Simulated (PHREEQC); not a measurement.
PHREEQC input (ion-association model, wateq4f.dat):

```
SOLUTION 1
  temp 8.6
  units mol/kgw
  pH 7 charge
  S(6) 0.059
  Cu(2) 0.059
  Cl 0.000725
  Ni 0.00034
  C(4) 4.6e-05
  Na 9.1e-05
END
```

Output (species under 1e-10 mol/kgw left out):

```
Initial solution 1.

-----------------------------Solution composition------------------------------

	Elements           Molality       Moles

	C(4)              4.600e-05   4.600e-05
	Cl                7.250e-04   7.250e-04
	Cu(2)             5.900e-02   5.900e-02
	Na                9.100e-05   9.100e-05
	Ni                3.400e-04   3.400e-04
	S(6)              5.900e-02   5.900e-02

----------------------------Description of solution----------------------------

                                       pH  =   4.913      Charge balance
                                       pe  =   4.000
                        Activity of water  =   0.998
                 Ionic strength (mol/kgw)  =   1.345e-01
                       Mass of water (kg)  =   1.000e+00
                 Total alkalinity (eq/kg)  =   4.600e-05
                       Total CO2 (mol/kg)  =   4.600e-05
                       Temperature (°C)  =   8.60
                  Electrical balance (eq)  =   1.388e-17
 Percent error, 100*(Cat-|An|)/(Cat+|An|)  =   0.00
                               Iterations  =  10
                                  Total H  = 1.110125e+02
                                  Total O  = 5.574238e+01

----------------------------Distribution of species----------------------------

                                               Log       Log       Log    mole V
   Species          Molality    Activity  Molality  Activity     Gamma  cm³/mol

   H+              1.496e-05   1.223e-05    -4.825    -4.913    -0.088      0.00
   OH-             2.833e-10   2.108e-10    -9.548    -9.676    -0.128     (0)
   H2O             5.551e+01   9.984e-01     1.744    -0.001     0.000     18.02
C(4)          4.600e-05
   CO2             3.619e-05   3.733e-05    -4.441    -4.428     0.013     (0)
   CuHCO3+         8.316e-06   6.407e-06    -5.080    -5.193    -0.113     (0)
   HCO3-           1.311e-06   1.016e-06    -5.882    -5.993    -0.111     (0)
   CuCO3           1.699e-07   1.752e-07    -6.770    -6.756     0.013     (0)
   NiHCO3+         1.311e-08   1.010e-08    -7.883    -7.996    -0.113     (0)
   NiCO3           1.342e-09   1.384e-09    -8.872    -8.859     0.013     (0)
Cl            7.250e-04
   Cl-             7.146e-04   5.341e-04    -3.146    -3.272    -0.126     (0)
   CuCl+           1.027e-05   7.734e-06    -4.988    -5.112    -0.123     (0)
   NiCl+           1.254e-07   9.661e-08    -6.902    -7.015    -0.113     (0)
   CuCl2           1.783e-09   1.839e-09    -8.749    -8.735     0.013     (0)
   NiCl2           1.816e-10   1.873e-10    -9.741    -9.727     0.013     (0)
Cu(2)         5.900e-02
   Cu+2            3.344e-02   1.259e-02    -1.476    -1.900    -0.424     (0)
   CuSO4           2.548e-02   2.628e-02    -1.594    -1.580     0.013     (0)
   Cu2(OH)2+2      2.342e-05   8.252e-06    -4.630    -5.083    -0.453     (0)
   CuOH+           1.365e-05   1.028e-05    -4.865    -4.988    -0.123     (0)
   CuCl+           1.027e-05   7.734e-06    -4.988    -5.112    -0.123     (0)
   CuHCO3+         8.316e-06   6.407e-06    -5.080    -5.193    -0.113     (0)
   Cu(OH)2         1.700e-06   1.754e-06    -5.770    -5.756     0.013     (0)
   CuCO3           1.699e-07   1.752e-07    -6.770    -6.756     0.013     (0)
   CuCl2           1.783e-09   1.839e-09    -8.749    -8.735     0.013     (0)
Na            9.100e-05
   Na+             8.655e-05   6.669e-05    -4.063    -4.176    -0.113     (0)
   NaSO4-          4.454e-06   3.452e-06    -5.351    -5.462    -0.111     (0)
Ni            3.400e-04
   Ni+2            2.044e-04   7.201e-05    -3.690    -4.143    -0.453     (0)
   NiSO4           1.352e-04   1.394e-04    -3.869    -3.856     0.013     (0)
   Ni(SO4)2-2      2.845e-07   1.002e-07    -6.546    -6.999    -0.453     (0)
   NiCl+           1.254e-07   9.661e-08    -6.902    -7.015    -0.113     (0)
   NiHCO3+         1.311e-08   1.010e-08    -7.883    -7.996    -0.113     (0)
   NiCO3           1.342e-09   1.384e-09    -8.872    -8.859     0.013     (0)
   NiOH+           3.110e-10   2.396e-10    -9.507    -9.620    -0.113     (0)
   NiCl2           1.816e-10   1.873e-10    -9.741    -9.727     0.013     (0)
S(6)          5.900e-02
   SO4-2           3.337e-02   1.153e-02    -1.477    -1.938    -0.462     (0)
   CuSO4           2.548e-02   2.628e-02    -1.594    -1.580     0.013     (0)
   NiSO4           1.352e-04   1.394e-04    -3.869    -3.856     0.013     (0)
   HSO4-           1.292e-05   9.832e-06    -4.889    -5.007    -0.118     (0)
   NaSO4-          4.454e-06   3.452e-06    -5.351    -5.462    -0.111     (0)
   Ni(SO4)2-2      2.845e-07   1.002e-07    -6.546    -6.999    -0.453     (0)

------------------------------Saturation indices-------------------------------

  Phase               SI** log IAP   log K(281 K,   1 atm)

  Antlerite         3.72     12.01    8.29  Cu3(OH)4SO4
  Atacamite        -0.47      7.66    8.14  Cu2(OH)3Cl
  Azurite          -3.10      1.96    5.07  Cu3(OH)2(CO3)2
  Brochantite       4.59     19.93   15.34  Cu4(OH)6SO4
  Bunsenite        -7.79      5.68   13.47  NiO
  Chalcanthite     -1.14     -3.84   -2.70  CuSO4:5H2O
  CO2(g)           -3.18     -4.43   -1.25  CO2
  Cu(OH)2          -1.37      7.92    9.29  Cu(OH)2
  CuCO3            -3.86    -13.49   -9.63  CuCO3
  CuOCuSO4         -8.96      4.09   13.05  CuO:CuSO4
  CuSO4            -7.62     -3.84    3.78  CuSO4
  H2(g)           -17.83    -20.90   -3.07  H2
  H2O(g)           -1.96     -0.00    1.96  H2O
  Halite           -8.99     -7.45    1.54  NaCl
  Langite           1.45     19.93   18.48  Cu4(OH)6SO4:H2O
  Malachite        -1.05      4.94    5.99  Cu2(OH)2CO3
  Melanothallite  -12.70     -8.44    4.26  CuCl2
  Mirabilite       -8.37    -10.30   -1.92  Na2SO4:10H2O
  Morenosite       -3.60     -6.09   -2.49  NiSO4:7H2O
  Nahcolite        -9.46    -10.17   -0.71  NaHCO3
  Natron          -17.96    -19.95   -1.98  Na2CO3:10H2O
  Ni(OH)2          -3.82      5.68    9.50  Ni(OH)2
  Ni4(OH)6SO4     -21.04     10.96   32.00  Ni4(OH)6SO4
  O2(g)           -53.43    -56.18   -2.75  O2
  Retgersite       -4.00     -6.08   -2.09  NiSO4:6H2O
  Tenorite         -0.35      7.92    8.27  CuO
  Thenardite      -10.14    -10.29   -0.15  Na2SO4
  Thermonatrite   -20.18    -19.94    0.24  Na2CO3:H2O
  Trona           -30.08    -30.11   -0.03  NaHCO3:Na2CO3:2H2O

**For a gas, SI = log10(fugacity). Fugacity = pressure * phi / 1 atm.
  For ideal gases, phi = 1.
```

No solid was allowed to form. Complexes and solids missing from the database can't appear. Constants without temperature data keep their 25 °C values here. Rows of some solids may be left out of the saturation table. The pe isn't typed and stays at its default of 4, so the indices of metals, sulfur and redox gases mean little. Solids whose constants lack an enthalpy keep their 25 °C log K in the table.
